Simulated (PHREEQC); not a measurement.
PHREEQC input (ion-association model, phreeqc.dat):

```
SOLUTION 1
  temp 22
  units mol/kgw
  pH 7 charge
  Na 0.61
  B 0.00011
END
```

Output (species under 1e-10 mol/kgw left out):

```
Initial solution 1.

-----------------------------Solution composition------------------------------

	Elements           Molality       Moles

	B                 1.100e-04   1.100e-04
	Na                6.100e-01   6.100e-01

----------------------------Description of solution----------------------------

                                       pH  =  13.681      Charge balance
                                       pe  =   4.000
    Specific Conductance (µS/cm,  22°C)  = 97453
                        Density (g/cm³)  =   1.02434
                               Volume (L)  =   1.00006
                        Activity of water  =   0.979
                 Ionic strength (mol/kgw)  =   6.100e-01
                       Mass of water (kg)  =   1.000e+00
                 Total alkalinity (eq/kg)  =   6.100e-01
                       Temperature (°C)  =  22.00
                  Electrical balance (eq)  =  -6.661e-16
 Percent error, 100*(Cat-|An|)/(Cat+|An|)  =  -0.00
                               Iterations  =  10
                                  Total H  = 1.116225e+02
                                  Total O  = 5.611644e+01

----------------------------Distribution of species----------------------------

                                               Log       Log       Log    mole V
   Species          Molality    Activity  Molality  Activity     Gamma  cm³/mol

   OH-             6.099e-01   3.770e-01    -0.215    -0.424    -0.209     -2.88
   H2O             5.551e+01   9.793e-01     1.744    -0.009     0.000     18.06
B             1.100e-04
   H2BO3-          1.100e-04   8.161e-05    -3.959    -4.088    -0.130     (0)
   H3BO3           2.715e-09   3.124e-09    -8.566    -8.505     0.061     39.00
Na            6.100e-01
   Na+             6.100e-01   4.381e-01    -0.215    -0.358    -0.144     -0.69

------------------------------Saturation indices-------------------------------

  Phase               SI** log IAP   log K(295 K,   1 atm)

  H2(g)           -35.41    -38.50   -3.09  H2
  H2O(g)           -1.59     -0.01    1.58  H2O
  O2(g)           -13.51    -16.38   -2.87  O2

**For a gas, SI = log10(fugacity). Fugacity = pressure * phi / 1 atm.
  For ideal gases, phi = 1.
```

No solid was allowed to form. Rows of some solids may be left out of the saturation table. The pe isn't typed and stays at its default of 4, so the indices of metals, sulfur and redox gases mean little.
